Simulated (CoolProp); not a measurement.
The fluid at 298.15 K and 1.97 MPa flows at 0.068 m/s in a round tube of 12.7 mm bore and 15 µm roughness, fully developed (64/Re and Nu = 3.66 if laminar; Colebrook and Gnielinski if turbulent). The same conditions are run with several fluids, on thermodynamics alone (safety and materials aside).

Computed with CoolProp (reference Helmholtz-energy equation of state of each fluid (R404A: Lemmon 2003; n-octane: Beckmüller 2019; n-nonane: Lemmon 2006; R152A: Outcalt 1996; R1234ze(E): Thol 2016)). Blends and air are pseudo-pure fits.

### Question
Rank R404A, n-octane, n-nonane, R152A, R1234ze(E) by Reynolds number, highest first.

### Answer
R404A (7040), R1234ze(E) (5220), R152A (4730), n-octane (1160), n-nonane (926)

| fluid | Darcy friction factor | pressure drop (Pa/m) | heat-transfer coefficient (W/(m² K)) | mass flow (kg/h) |
|---|---|---|---|---|
| R404A | 0.0355 | 6.79 | 223 | 32.6 |
| n-octane | 0.0552 | 7.04 | 36.2 | 21.7 |
| n-nonane | 0.0691 | 9.01 | 36.7 | 22.2 |
| R152A | 0.0393 | 6.47 | 222 | 28.0 |
| R1234ze(E) | 0.0383 | 8.15 | 196 | 36.3 |

Transport values come from each fluid's own correlations; those of R152A, R1234ze(E) are estimates that may be off by 10 % or more.
